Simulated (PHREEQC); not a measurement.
PHREEQC input (ion-association model, wateq4f.dat):

```
SOLUTION 1
  temp 25
  units mol/kgw
  pH 7 charge
  N(5) 0.039
  Pb 0.0195
  Cl 0.05475
  Cu(2) 0.027
  S(6) 0.05
  Na 0.00075
END
```

Output (species under 1e-12 mol/kgw left out):

```
Initial solution 1.

-----------------------------Solution composition------------------------------

	Elements           Molality       Moles

	Cl                5.475e-02   5.475e-02
	Cu(2)             2.700e-02   2.700e-02
	N(5)              3.900e-02   3.900e-02
	Na                7.500e-04   7.500e-04
	Pb                1.950e-02   1.950e-02
	S(6)              5.000e-02   5.000e-02

----------------------------Description of solution----------------------------

                                       pH  =   1.236      Charge balance
                                       pe  =   4.000
                        Activity of water  =   0.996
                 Ionic strength (mol/kgw)  =   1.794e-01
                       Mass of water (kg)  =   1.000e+00
                 Total alkalinity (eq/kg)  =  -1.000e-01
                       Temperature (°C)  =  25.00
                  Electrical balance (eq)  =  -8.674e-17
 Percent error, 100*(Cat-|An|)/(Cat+|An|)  =  -0.00
                               Iterations  =  12
                                  Total H  = 1.111124e+02
                                  Total O  = 5.582322e+01

----------------------------Distribution of species----------------------------

                                               Log       Log       Log    mole V
   Species          Molality    Activity  Molality  Activity     Gamma  cm³/mol

   H+              7.241e-02   5.806e-02    -1.140    -1.236    -0.096      0.00
   H2O             5.551e+01   9.958e-01     1.744    -0.002     0.000     18.07
Cl            5.475e-02
   Cl-             4.867e-02   3.505e-02    -1.313    -1.455    -0.143     (0)
   PbCl+           4.728e-03   3.552e-03    -2.325    -2.450    -0.124     (0)
   CuCl+           9.241e-04   6.713e-04    -3.034    -3.173    -0.139     (0)
   PbCl2           1.893e-04   1.973e-04    -3.723    -3.705     0.018     (0)
   CuCl2           1.212e-05   1.264e-05    -4.916    -4.898     0.018     (0)
   PbCl3-          7.313e-06   5.493e-06    -5.136    -5.260    -0.124     (0)
   PbCl4-2         2.895e-07   9.215e-08    -6.538    -7.036    -0.497     (0)
   CuCl3-          2.163e-09   1.571e-09    -8.665    -8.804    -0.139     (0)
Cu(2)         2.700e-02
   Cu+2            2.105e-02   7.116e-03    -1.677    -2.148    -0.471     (0)
   CuSO4           5.017e-03   5.229e-03    -2.300    -2.282     0.018     (0)
   CuCl+           9.241e-04   6.713e-04    -3.034    -3.173    -0.139     (0)
   CuCl2           1.212e-05   1.264e-05    -4.916    -4.898     0.018     (0)
   CuCl3-          2.163e-09   1.571e-09    -8.665    -8.804    -0.139     (0)
   CuOH+           1.680e-09   1.220e-09    -8.775    -8.913    -0.139     (0)
   Cu2(OH)2+2      2.048e-12   6.518e-13   -11.689   -12.186    -0.497     (0)
N(5)          3.900e-02
   NO3-            3.767e-02   2.652e-02    -1.424    -1.576    -0.152     (0)
   PbNO3+          1.329e-03   9.984e-04    -2.876    -3.001    -0.124     (0)
Na            7.500e-04
   Na+             7.368e-04   5.521e-04    -3.133    -3.258    -0.125     (0)
   NaSO4-          1.323e-05   9.958e-06    -4.878    -5.002    -0.123     (0)
Pb            1.950e-02
   Pb+2            7.997e-03   2.545e-03    -2.097    -2.594    -0.497     (0)
   PbSO4           4.943e-03   5.151e-03    -2.306    -2.288     0.018     (0)
   PbCl+           4.728e-03   3.552e-03    -2.325    -2.450    -0.124     (0)
   PbNO3+          1.329e-03   9.984e-04    -2.876    -3.001    -0.124     (0)
   Pb(SO4)2-2      3.057e-04   9.729e-05    -3.515    -4.012    -0.497     (0)
   PbCl2           1.893e-04   1.973e-04    -3.723    -3.705     0.018     (0)
   PbCl3-          7.313e-06   5.493e-06    -5.136    -5.260    -0.124     (0)
   PbCl4-2         2.895e-07   9.215e-08    -6.538    -7.036    -0.497     (0)
   PbOH+           1.133e-09   8.512e-10    -8.946    -9.070    -0.124     (0)
   Pb2OH+3         6.374e-10   4.850e-11    -9.196   -10.314    -1.119     (0)
S(6)          5.000e-02
   HSO4-           2.759e-02   2.032e-02    -1.559    -1.692    -0.133     (0)
   SO4-2           1.183e-02   3.599e-03    -1.927    -2.444    -0.517     (0)
   CuSO4           5.017e-03   5.229e-03    -2.300    -2.282     0.018     (0)
   PbSO4           4.943e-03   5.151e-03    -2.306    -2.288     0.018     (0)
   Pb(SO4)2-2      3.057e-04   9.729e-05    -3.515    -4.012    -0.497     (0)
   NaSO4-          1.323e-05   9.958e-06    -4.878    -5.002    -0.123     (0)

------------------------------Saturation indices-------------------------------

  Phase               SI** log IAP   log K(298 K,   1 atm)

  Anglesite         2.75     -5.04   -7.79  PbSO4
  Antlerite       -12.24     -3.95    8.29  Cu3(OH)4SO4
  Atacamite        -9.39     -2.05    7.34  Cu2(OH)3Cl
  Brochantite     -18.97     -3.63   15.34  Cu4(OH)6SO4
  Chalcanthite     -1.96     -4.60   -2.64  CuSO4:5H2O
  Cotunnite        -0.73     -5.50   -4.77  PbCl2
  Cu(OH)2          -8.32      0.32    8.64  Cu(OH)2
  Cu2(OH)3NO3     -11.41     -2.17    9.24  Cu2(OH)3NO3
  CuOCuSO4        -15.80     -4.27   11.53  CuO:CuSO4
  CuSO4            -7.60     -4.59    3.01  CuSO4
  H2(g)           -10.47    -13.62   -3.15  H2
  H2O(g)           -1.51     -0.00    1.51  H2O
  Halite           -6.30     -4.71    1.58  NaCl
  Langite         -20.42     -3.63   16.79  Cu4(OH)6SO4:H2O
  Larnakite        -4.88     -5.16   -0.28  PbO:PbSO4
  Litharge        -12.84     -0.12   12.72  PbO
  Massicot        -13.03     -0.12   12.91  PbO
  Melanothallite   -8.79     -5.06    3.73  CuCl2
  Minium          -63.59     10.10   73.69  Pb3O4
  Mirabilite       -7.86     -8.98   -1.11  Na2SO4:10H2O
  O2(g)           -62.25    -65.14   -2.89  O2
  Pb(OH)2          -8.28     -0.13    8.15  Pb(OH)2
  Pb2O(OH)2       -26.45     -0.25   26.20  PbO:Pb(OH)2
  Pb2O3           -50.82     10.22   61.04  Pb2O3
  Pb3O2SO4        -15.69     -5.29   10.40  PbSO4:2PbO
  Pb4(OH)6SO4     -26.52     -5.42   21.10  Pb4(OH)6SO4
  Pb4O3SO4        -27.51     -5.41   22.10  PbSO4:3PbO
  PbMetal         -14.86    -10.59    4.27  Pb
  PbO:0.3H2O      -13.10     -0.12   12.98  PbO:0.33H2O
  Plattnerite     -38.95     10.35   49.30  PbO2
  Tenorite         -7.30      0.32    7.62  CuO
  Thenardite       -8.78     -8.96   -0.18  Na2SO4

**For a gas, SI = log10(fugacity). Fugacity = pressure * phi / 1 atm.
  For ideal gases, phi = 1.
```

No solid was allowed to form. The solution is supersaturated, for example in Anglesite, so a real one may precipitate; this is no full list. Rows of some solids may be left out of the saturation table. The pe isn't typed and stays at its default of 4, so the indices of metals, sulfur and redox gases mean little.
